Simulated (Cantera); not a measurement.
Source: NASA polynomial tables (part measured, part estimated), evaluated in Cantera. Values are per mole of reaction as written; species without (g) are pure solids or liquids, kept so even where they would boil at 1 bar.

TiCl₂ + 2 Cl(g) = TiCl₄, with ΔH° = -531.2 kJ and ΔS° = -165.1 J/K at 300 K.

Q: How far is the shortcut ΔG° ≈ ΔH°(300 K) − T·ΔS°(300 K) from the full temperature-dependent value at 375, 400, 425, 450, 475, 500, 525, 550 K?

A: 
```tsv
T (K)	shortcut (kJ)	full (kJ)	difference (kJ)	difference in log10 K
375	-469.3	-469.6	0.3	-0.04
400	-465.2	-465.7	0.5	-0.06
425	-461.1	-461.8	0.7	-0.09
450	-456.9	-457.9	1.0	-0.11
475	-452.8	-454.1	1.3	-0.14
500	-448.7	-450.3	1.6	-0.17
525	-444.6	-446.6	2.0	-0.20
550	-440.4	-442.8	2.4	-0.23
```
The shortcut ignores the heat-capacity change of the reaction.
